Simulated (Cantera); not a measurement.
Standard-state values (1 bar) from the NASA 1993 polynomials, evaluated with Cantera. Values are per mole of reaction as written; species without (g) are pure solids or liquids, kept so even where they would boil at 1 bar.

2 Li2O + O2(g) + 2 H2(g) → 4 LiOH

```tsv
T (K)	ΔH° (kJ)	ΔS° (J/K)	ΔG° (kJ)	log10 K	condensed phases
300	-742.4	-370.6	-631.2	109.90	Li2O(s), LiOH(s)
1025	-622.8	-208.3	-409.3	20.86	Li2O(s), LiOH(l)
1075	-618.9	-204.6	-399.0	19.39	Li2O(s), LiOH(l)
1125	-615.2	-201.2	-388.8	18.05	Li2O(s), LiOH(l)
1175	-611.7	-198.1	-378.9	16.84	Li2O(s), LiOH(l)
1225	-608.3	-195.3	-369.0	15.74	Li2O(s), LiOH(l)
1275	-605.0	-192.7	-359.3	14.72	Li2O(s), LiOH(l)
1325	-601.8	-190.3	-349.8	13.79	Li2O(s), LiOH(l)
1375	…	…	…	…	Li2O(s), LiOH(l)
1425	-595.9	-185.9	-331.0	12.13	Li2O(s), LiOH(l)
1475	…	…	…	…	Li2O(s), LiOH(l)
```

Problem. Some entries are withheld; supply them.

Solution. 
- 1375, ΔH° (kJ): -598.8
- 1375, ΔS° (J/K): -188.0
- 1375, ΔG° (kJ): -340.3
- 1375, log10 K: 12.93
- 1475, ΔH° (kJ): -593.1
- 1475, ΔS° (J/K): -184.0
- 1475, ΔG° (kJ): -321.7
- 1475, log10 K: 11.39
